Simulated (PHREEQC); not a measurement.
PHREEQC input (ion-association model, phreeqc.dat):

```
SOLUTION 1
  temp 25
  units mol/kgw
  pH 7 charge
  P 0.13
  Na 0.13
  F 0.0015
END
```

Output:

```
Initial solution 1.

-----------------------------Solution composition------------------------------

	Elements           Molality       Moles

	F                 1.500e-03   1.500e-03
	Na                1.300e-01   1.300e-01
	P                 1.300e-01   1.300e-01

----------------------------Description of solution----------------------------

                                       pH  =   3.997      Charge balance
                                       pe  =   4.000
    Specific Conductance (µS/cm,  25°C)  = 8746
                        Density (g/cm³)  =   1.00834
                               Volume (L)  =   1.00722
                        Activity of water  =   0.996
                 Ionic strength (mol/kgw)  =   1.302e-01
                       Mass of water (kg)  =   1.000e+00
                 Total alkalinity (eq/kg)  =  -1.500e-03
                       Temperature (°C)  =  25.00
                  Electrical balance (eq)  =  -1.814e-12
 Percent error, 100*(Cat-|An|)/(Cat+|An|)  =  -0.00
                               Iterations  =  10
                                  Total H  = 1.112739e+02
                                  Total O  = 5.602622e+01

----------------------------Distribution of species----------------------------

                                               Log       Log       Log    mole V
   Species          Molality    Activity  Molality  Activity     Gamma  cm³/mol

   H+              1.236e-04   1.007e-04    -3.908    -3.997    -0.089      0.00
   OH-             1.350e-10   1.001e-10    -9.870   -10.000    -0.130     -3.66
   H2O             5.551e+01   9.956e-01     1.744    -0.002     0.000     18.07
F             1.500e-03
   F-              1.303e-03   9.658e-04    -2.885    -3.015    -0.130     -1.01
   HF              1.416e-04   1.459e-04    -3.849    -3.836     0.013     12.50
   NaF             5.397e-05   5.562e-05    -4.268    -4.255     0.013      7.26
   HF2-            7.050e-07   5.406e-07    -6.152    -6.267    -0.115     22.37
H(0)          1.394e-19
   H2              6.969e-20   7.181e-20   -19.157   -19.144     0.013     28.61
Na            1.300e-01
   Na+             1.299e-01   1.001e-01    -0.886    -1.000    -0.113     -1.04
   NaF             5.397e-05   5.562e-05    -4.268    -4.255     0.013      7.26
   NaHPO4-         1.544e-05   1.193e-05    -4.811    -4.923    -0.112     42.87
   NaOH            9.717e-22   1.001e-21   -21.012   -20.999     0.013     (0)
O(0)          0.000e+00
   O2              0.000e+00   0.000e+00   -54.109   -54.096     0.013     30.40
P             1.300e-01
   H2PO4-          1.284e-01   9.915e-02    -0.892    -1.004    -0.112     33.67
   H3PO4           1.427e-03   1.470e-03    -2.846    -2.833     0.013     47.41
   HPO4-2          1.772e-04   6.112e-05    -3.752    -4.214    -0.462      7.95
   NaHPO4-         1.544e-05   1.193e-05    -4.811    -4.923    -0.112     42.87
   PO4-3           3.637e-12   2.736e-13   -11.439   -12.563    -1.124    -20.57

------------------------------Saturation indices-------------------------------

  Phase               SI** log IAP   log K(298 K,   1 atm)

  H2(g)           -16.04    -19.14   -3.10  H2
  H2O(g)           -1.50     -0.00    1.50  H2O
  O2(g)           -51.20    -54.10   -2.89  O2

**For a gas, SI = log10(fugacity). Fugacity = pressure * phi / 1 atm.
  For ideal gases, phi = 1.
```

This is a speciation only: nothing precipitates in the calculation. Rows of some solids may be left out of the saturation table. The pe isn't typed and stays at its default of 4, so the indices of metals, sulfur and redox gases mean little.
